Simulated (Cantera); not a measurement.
Cantera with NASA thermochemical tables; ideal gases at 1 bar, condensed phases pure. Values are per mole of reaction as written; species without (g) are pure solids or liquids, kept so even where they would boil at 1 bar.

CrN + 3 NO(g) ⇌ 2 N2(g) + CrO3(g)

```json
[
 {"T (K)": "698", "ΔH° (kJ)": "…", "ΔS° (J/K)": "…", "ΔG° (kJ)": "…", "log10 K": "…"},
 {"T (K)": "773", "ΔH° (kJ)": "-456.0", "ΔS° (J/K)": "-34.4", "ΔG° (kJ)": "-429.4", "log10 K": "29.02"},
 {"T (K)": "848", "ΔH° (kJ)": "-456.8", "ΔS° (J/K)": "-35.4", "ΔG° (kJ)": "-426.8", "log10 K": "26.29"},
 {"T (K)": "923", "ΔH° (kJ)": "-457.6", "ΔS° (J/K)": "-36.3", "ΔG° (kJ)": "-424.1", "log10 K": "24.00"},
 {"T (K)": "998", "ΔH° (kJ)": "-458.4", "ΔS° (J/K)": "-37.1", "ΔG° (kJ)": "-421.4", "log10 K": "22.05"},
 {"T (K)": "1073", "ΔH° (kJ)": "-459.2", "ΔS° (J/K)": "-37.9", "ΔG° (kJ)": "-418.5", "log10 K": "20.37"},
 {"T (K)": "1148", "ΔH° (kJ)": "…", "ΔS° (J/K)": "…", "ΔG° (kJ)": "…", "log10 K": "…"},
 {"T (K)": "1223", "ΔH° (kJ)": "-460.9", "ΔS° (J/K)": "-39.4", "ΔG° (kJ)": "-412.7", "log10 K": "17.63"},
 {"T (K)": "1298", "ΔH° (kJ)": "-461.8", "ΔS° (J/K)": "-40.1", "ΔG° (kJ)": "-409.8", "log10 K": "16.49"},
 {"T (K)": "1373", "ΔH° (kJ)": "-462.7", "ΔS° (J/K)": "-40.8", "ΔG° (kJ)": "-406.7", "log10 K": "15.47"},
 {"T (K)": "1448", "ΔH° (kJ)": "…", "ΔS° (J/K)": "…", "ΔG° (kJ)": "…", "log10 K": "…"}
]
```

### Question
Fill in the missing entries.

### Answer

- 698, ΔH° (kJ): -455.2
- 698, ΔS° (J/K): -33.3
- 698, ΔG° (kJ): -432.0
- 698, log10 K: 32.32
- 1148, ΔH° (kJ): -460.0
- 1148, ΔS° (J/K): -38.7
- 1148, ΔG° (kJ): -415.7
- 1148, log10 K: 18.91
- 1448, ΔH° (kJ): -463.6
- 1448, ΔS° (J/K): -41.4
- 1448, ΔG° (kJ): -403.6
- 1448, log10 K: 14.56
